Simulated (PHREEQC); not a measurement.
PHREEQC input (ion-association model, wateq4f.dat):

```
SOLUTION 1
  temp 20
  units mmol/kgw
  pH 7 charge
  Br 12
  Cl 52.2
  Fe(2) 0.1
  Cu(2) 26
END
```

Output (species under 1e-08 mol/kgw left out):

```
Initial solution 1.

-----------------------------Solution composition------------------------------

	Elements           Molality       Moles

	Br                1.200e-02   1.200e-02
	Cl                5.220e-02   5.220e-02
	Cu(2)             2.600e-02   2.600e-02
	Fe(2)             1.000e-04   1.000e-04

----------------------------Description of solution----------------------------

                                       pH  =   2.001      Charge balance
                                       pe  =   4.000
                        Activity of water  =   0.998
                 Ionic strength (mol/kgw)  =   8.803e-02
                       Mass of water (kg)  =   1.000e+00
                 Total alkalinity (eq/kg)  =  -1.200e-02
                       Temperature (°C)  =  20.00
                  Electrical balance (eq)  =   6.538e-15
 Percent error, 100*(Cat-|An|)/(Cat+|An|)  =   0.00
                               Iterations  =   8
                                  Total H  = 1.110244e+02
                                  Total O  = 5.550622e+01

----------------------------Distribution of species----------------------------

                                               Log       Log       Log    mole V
   Species          Molality    Activity  Molality  Activity     Gamma  cm³/mol

   H+              1.200e-02   9.981e-03    -1.921    -2.001    -0.080      0.00
   H2O             5.551e+01   9.983e-01     1.744    -0.001     0.000     18.05
Br            1.200e-02
   Br-             1.200e-02   9.480e-03    -1.921    -2.023    -0.102     (0)
Cl            5.220e-02
   Cl-             5.106e-02   3.957e-02    -1.292    -1.403    -0.111     (0)
   CuCl+           1.107e-03   8.629e-04    -2.956    -3.064    -0.108     (0)
   CuCl2           1.701e-05   1.736e-05    -4.769    -4.760     0.009     (0)
   FeCl+           2.799e-06   2.218e-06    -5.553    -5.654    -0.101     (0)
Cu(2)         2.600e-02
   Cu+2            2.488e-02   1.039e-02    -1.604    -1.983    -0.379     (0)
   CuCl+           1.107e-03   8.629e-04    -2.956    -3.064    -0.108     (0)
   CuCl2           1.701e-05   1.736e-05    -4.769    -4.760     0.009     (0)
   CuOH+           1.333e-08   1.039e-08    -7.875    -7.983    -0.108     (0)
Fe(2)         1.000e-04
   Fe+2            9.720e-05   4.061e-05    -4.012    -4.391    -0.379     (0)
   FeCl+           2.799e-06   2.218e-06    -5.553    -5.654    -0.101     (0)

------------------------------Saturation indices-------------------------------

  Phase               SI** log IAP   log K(293 K,   1 atm)

  Atacamite        -6.94      0.63    7.57  Cu2(OH)3Cl
  Cu(OH)2          -6.81      2.02    8.83  Cu(OH)2
  H2(g)           -12.00    -15.13   -3.13  H2
  H2O(g)           -1.64     -0.00    1.64  H2O
  Melanothallite   -8.67     -4.79    3.88  CuCl2
  O2(g)           -60.91    -63.76   -2.85  O2
  Tenorite         -5.79      2.02    7.81  CuO

**For a gas, SI = log10(fugacity). Fugacity = pressure * phi / 1 atm.
  For ideal gases, phi = 1.
```

Precipitation was switched off in this run. Rows of some solids may be left out of the saturation table. The pe isn't typed and stays at its default of 4, so the indices of metals, sulfur and redox gases mean little.
